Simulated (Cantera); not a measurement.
Cantera run:

```python
import numpy as np
import cantera as ct

gas_names = """
    H N H2O
""".split()
cond_names = """
    Cr2O3(s) Cr2O3(L) CrN(s)
""".split()


# ... load() reads the species with a 1 bar reference pressure and builds the phases ...
species = {s.name: s for s in load("nasa_gas.yaml", gas_names) + load("nasa_condensed.yaml", cond_names)}
# Each term lists the table entries of one substance; the one whose range holds T is used.
reactions = {
    'Cr2O3 + 6 H(g) + 2 N(g) = 2 CrN + 3 H2O(g)':
        [(-1, ['Cr2O3(s)', 'Cr2O3(L)']), (-6, ['H']), (-2, ['N']), (2, ['CrN(s)']), (3, ['H2O'])],
}


def pick(names, T):
    return next(species[n] for n in names if species[n].thermo.min_temp <= T <= species[n].thermo.max_temp)


results = []
for label, terms in reactions.items():
    print(label)
    print("     T/K   dH/kJ  dS/(J/K)   dG/kJ   log10 K")
    for T in [648, 798, 948, 1098, 1248, 1398]:
        used = [(nu, pick(names, T)) for nu, names in terms]
        dH = sum(nu * s.thermo.h(T) for nu, s in used) / 1e6
        dS = sum(nu * s.thermo.s(T) for nu, s in used) / 1e3
        dG = dH - T * dS / 1e3
        logK = -dG * 1e6 / (ct.gas_constant * T * np.log(10))
        results.append((label, T, dH, dS, dG, logK, [s.name for _, s in used]))
        print(f"{T:8g} {dH:8.1f} {dS:8.1f} {dG:8.1f} {logK:8.2f}")
```

Result:

```
Cr2O3 + 6 H(g) + 2 N(g) = 2 CrN + 3 H2O(g)
     T/K   dH/kJ  dS/(J/K)   dG/kJ   log10 K
     648  -2105.8   -495.3  -1784.9   143.88
     798  -2116.9   -510.6  -1709.4   111.89
     948  -2127.1   -522.4  -1631.9    89.92
    1098  -2136.5   -531.6  -1552.8    73.87
    1248  -2144.9   -538.8  -1472.5    61.63
    1398  -2152.5   -544.5  -1391.3    51.98
```

Source: NASA polynomial tables (part measured, part estimated), evaluated in Cantera. Condensed species are held in their standard states even where they would react or evaporate.
